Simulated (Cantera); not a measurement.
Input (Python, Cantera) and output of one run.

```python
import numpy as np
import cantera as ct

gas_names = """
    Br Br2 H HBr H2 Si SiBr SiBr2 SiBr3 SiBr4 SiH SiHBr3 SiH2 SiH2Br2 SiH3 SiH3Br SiH4 Si2 Si3
""".split()
cond_names = """
    Br2(cr) Br2(L) Si(cr) Si(L)
""".split()


# ... load() reads the species with a 1 bar reference pressure and builds the phases ...
atoms = {
    'Si': {'Si': 1},
    'Br2': {'Br': 2},
    'H2': {'H': 2},
}
top_T = {}  # K; cautious upper limits of use, not melting points


# ... equilibrate(T, P, feed) seeds the gas with the atoms and calls Mixture.equilibrate('TP', solver="vcs", rtol=1e-11, max_steps=5000) ...
results = []
feed = {'Si': 1, 'Br2': 1.2, 'H2': 0.63}  # mol
P = 1800  # Pa
for T in [848, 898, 948, 998, 1048, 1098, 1148]:
    mix = equilibrate(T, P, feed)
    results.append((T, P, feed, dict(zip(mix.species_names, mix.species_moles))))

top = {s: max(r[3][s] / sum(r[3][g] for g in gas_names) for r in results) for s in gas_names}
cols = sorted((s for s in top if top[s] > 1e-05), key=lambda s: -top[s])[:6]
seen = [c for c in cond_names if any(r[3].get(c, 0) > 1e-12 for r in results)]
print("log10 of partial pressures in bar; condensed amounts in mol")
print(f"{'T/K':>10s}" + "".join(f"{s[:9]:>10s}" for s in cols + seen))
for T, P, feed, n in results:
    ng = sum(n[g] for g in gas_names)
    print(f"{T:10.4g}" + "".join(f"{np.log10(max(n[s] / ng * P / 1e5, 1e-99)):10.3f}" for s in cols)
          + "".join(f"{n.get(c, 0):10.4g}" for c in seen))
```

Output:

```
log10 of partial pressures in bar; condensed amounts in mol
       T/K        H2     SiBr4       HBr     SiBr2     SiBr3    SiHBr3    Si(cr)
       848    -2.048    -2.070    -3.540    -5.201    -5.131    -3.622    0.4004
       898    -2.055    -2.075    -3.322    -4.685    -4.765    -3.610    0.4028
       948    -2.064    -2.082    -3.131    -4.226    -4.441    -3.604    0.4057
       998    -2.076    -2.095    -2.962    -3.817    -4.155    -3.605     0.408
      1048    -2.094    -2.114    -2.815    -3.453    -3.902    -3.615    0.4079
      1098    -2.117    -2.146    -2.690    -3.130    -3.684    -3.640    0.4021
      1148    -2.149    -2.197    -2.585    -2.847    -3.502    -3.683    0.3856
```

These are equilibrium values from Cantera (NASA tables, ideal gas, pure condensed phases), not measurements of a reactor. The tables' values for SiBr3 are old estimates; treat these amounts as uncertain.
